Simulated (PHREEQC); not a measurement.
PHREEQC input (ion-association model, wateq4f.dat):

```
SOLUTION_MASTER_SPECIES
  Tma  Tma+  0  Tma  74.145  # tetramethylammonium, taken as a free cation
SOLUTION_SPECIES
  Tma+ = Tma+
    -log_k 0
    -gamma 4.0 0
SOLUTION 1
  temp 24
  units mmol/kgw
  pH 7 charge
  F 82.695
  Tma 0.095
  Si 5.6
  N(-3) 11.2
END
```

Output (species under 1e-10 mol/kgw left out):

```
Initial solution 1.

-----------------------------Solution composition------------------------------

	Elements           Molality       Moles

	F                 8.270e-02   8.270e-02
	N(-3)             1.120e-02   1.120e-02
	Si                5.600e-03   5.600e-03
	Tma               9.500e-05   9.500e-05

----------------------------Description of solution----------------------------

                                       pH  =   2.278      Charge balance
                                       pe  =   4.000
                        Activity of water  =   0.999
                 Ionic strength (mol/kgw)  =   2.286e-02
                       Mass of water (kg)  =   1.000e+00
                 Total alkalinity (eq/kg)  =  -7.140e-02
                       Temperature (°C)  =  24.00
                  Electrical balance (eq)  =  -1.741e-13
 Percent error, 100*(Cat-|An|)/(Cat+|An|)  =  -0.00
                               Iterations  =  15
                                  Total H  = 1.111062e+02
                                  Total O  = 5.550622e+01

----------------------------Distribution of species----------------------------

                                               Log       Log       Log    mole V
   Species          Molality    Activity  Molality  Activity     Gamma  cm³/mol

   H+              5.965e-03   5.277e-03    -2.224    -2.278    -0.053      0.00
   H2O             5.551e+01   9.988e-01     1.744    -0.001     0.000     18.06
F             8.270e-02
   HF              3.548e-02   3.566e-02    -1.450    -1.448     0.002     (0)
   SiF6-2          5.600e-03   3.173e-03    -2.252    -2.499    -0.247     (0)
   F-              5.336e-03   4.588e-03    -2.273    -2.338    -0.066     (0)
   H2F2            3.418e-03   3.436e-03    -2.466    -2.464     0.002     (0)
   HF2-            7.244e-04   6.228e-04    -3.140    -3.206    -0.066     (0)
N(-3)         1.120e-02
   NH4+            1.120e-02   9.679e-03    -1.951    -2.014    -0.063     (0)
   NH3             9.737e-10   9.737e-10    -9.012    -9.012     0.000     (0)
Si            5.600e-03
   SiF6-2          5.600e-03   3.173e-03    -2.252    -2.499    -0.247     (0)
   H4SiO4          2.617e-10   2.631e-10    -9.582    -9.580     0.002     (0)
Tma           9.500e-05
   Tma+            9.500e-05   8.194e-05    -4.022    -4.087    -0.064     (0)

------------------------------Saturation indices-------------------------------

  Phase               SI** log IAP   log K(297 K,   1 atm)

  Chalcedony       -6.02     -9.58   -3.56  SiO2
  Cristobalite     -5.98     -9.58   -3.60  SiO2
  H2(g)           -12.56    -15.70   -3.15  H2
  H2O(g)           -1.54     -0.00    1.54  H2O
  NH3(g)          -10.80     -9.01    1.79  NH3
  O2(g)           -58.42    -61.30   -2.89  O2
  Quartz           -5.58     -9.58   -4.00  SiO2
  Silicagel        -6.55     -9.58   -3.03  SiO2
  SiO2(a)          -6.86     -9.58   -2.72  SiO2

**For a gas, SI = log10(fugacity). Fugacity = pressure * phi / 1 atm.
  For ideal gases, phi = 1.
```

This is a speciation only: nothing precipitates in the calculation. (CH3)4N+ isn't in the database: it is added as a free cation with an ion size of 4 Å. wateq4f.dat counts part of the HF as a dimer, H2F2, which phreeqc.dat doesn't know; its constant is uncertain. SiF6-2 is the database's only silicon fluoride. Rows of some solids may be left out of the saturation table. The pe isn't typed and stays at its default of 4, so the indices of metals, sulfur and redox gases mean little.
